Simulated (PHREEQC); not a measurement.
PHREEQC input (Pitzer model, pitzer.dat):

```
SOLUTION 1
  temp 5
  units mol/kgw
  pH 7 charge
  Cl 9.3
  K 4.3
  Mg 2.5
END
```

Output (species under 1e-08 mol/kgw left out):

```
Initial solution 1.

-----------------------------Solution composition------------------------------

	Elements           Molality       Moles

	Cl                9.300e+00   9.300e+00
	K                 4.300e+00   4.300e+00
	Mg                2.500e+00   2.500e+00

----------------------------Description of solution----------------------------

                                       pH  =   4.568      Charge balance
                                       pe  =   4.000
    Specific Conductance (µS/cm,   5°C)  = 130231
                        Density (g/cm³)  =   1.27898
                               Volume (L)  =   1.21863
                        Activity of water  =   0.610
                 Ionic strength (mol/kgw)  =   1.180e+01
                       Mass of water (kg)  =   1.000e+00
                 Total alkalinity (eq/kg)  =   1.068e-14
                       Temperature (°C)  =   5.00
                  Electrical balance (eq)  =   3.919e-12
 Percent error, 100*(Cat-|An|)/(Cat+|An|)  =   0.00
                               Iterations  =  14
                         Gamma iterations  =   6
                      Osmotic coefficient  =   1.70522
                         Density of water  =   0.99996
                                  Total H  = 1.110124e+02
                                  Total O  = 5.550622e+01

----------------------------Distribution of species----------------------------

                                                    MacInnes  MacInnes
                                MacInnes       Log       Log       Log    mole V
   Species          Molality    Activity  Molality  Activity     Gamma  cm³/mol

   H+              1.082e-06   2.702e-05    -5.966    -4.568     1.397      0.00
   H2O             5.551e+01   6.098e-01     1.744    -0.215     0.000     18.02
Cl            9.300e+00
   Cl-             9.300e+00   7.323e+00     0.968     0.865    -0.104     20.48
K             4.300e+00
   K+              4.300e+00   4.344e+00     0.633     0.638     0.004     15.62
Mg            2.500e+00
   Mg+2            2.500e+00   1.729e+02     0.398     2.238     1.840    -15.59
   MgOH+           1.082e-06   9.325e-07    -5.966    -6.030    -0.064     (0)

------------------------------Saturation indices-------------------------------

  Phase               SI** log IAP   log K(278 K,   1 atm)

  Bischofite       -2.17      2.68    4.84  MgCl2:6H2O
  Brucite          -7.38    -18.51  -11.14  Mg(OH)2
  Carnallite       -0.12      4.18    4.30  KMgCl3:6H2O
  H2O(g)           -2.27     -0.21    2.06  H2O
  MgCl2_2H2O      -12.80      3.54   16.34  MgCl2:2H2O
  MgCl2_4H2O       -4.27      3.11    7.38  MgCl2:4H2O
  Sylvite           0.86      1.50    0.64  KCl

**For a gas, SI = log10(fugacity). Fugacity = pressure * phi / 1 atm.
  For ideal gases, phi = 1.
```

This is a speciation only: nothing precipitates in the calculation. The solution is supersaturated, for example in Sylvite, so a real one may precipitate; this is no full list. Away from 25 °C the constants follow the database's enthalpies or fits; those with neither stay at their 25 °C values. Rows of some solids may be left out of the saturation table. The pe isn't typed and stays at its default of 4, so the indices of metals, sulfur and redox gases mean little. Solids whose constants lack an enthalpy keep their 25 °C log K in the table.
